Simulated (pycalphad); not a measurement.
Computed with pycalphad from the COST 507 light-alloy database (1999), at 1 atm. These are 1990s assessments: newer ones move some temperatures and phases. Phase fractions are per mole of atoms.

Q: Give the equilibrium state of Mg-4.33Si-1.13Cu (at.%) at 650 K.

A: 
```
T = 650.00 K, P = 101325 Pa, N = 1 mol of atoms
G = -27730 J/mol, H = 6164 J/mol, S = 52.14 J/(mol K)  (SER reference)
chemical potentials (J/mol): Mg -25275, Si -74774, Cu -52882
phase             fraction      x(Mg)      x(Si)      x(Cu)
HCP_A3              0.8365     0.9999   8.08e-08   0.000122
MG2SI               0.1299     0.6667     0.3333       none
CUMG2               0.0336     0.6667       none     0.3333
```

Q: Give the equilibrium state of Mg-4.33Si-1.13Cu (at.%) at 950 K.

A: liquid, fraction 0.933, with 2.2 Si, 1.2 Cu at.%; MG2SI, fraction 0.067, with 33.3 Si, no Cu at.%.

Database names, with the compositions (at.%) that they take in these runs: MG2SI: Mg 67 Si 33; CUMG2: Mg 67 Cu 33. HCP_A3 is hcp. An entry "none" or "no" means that the model of the phase leaves that element out.
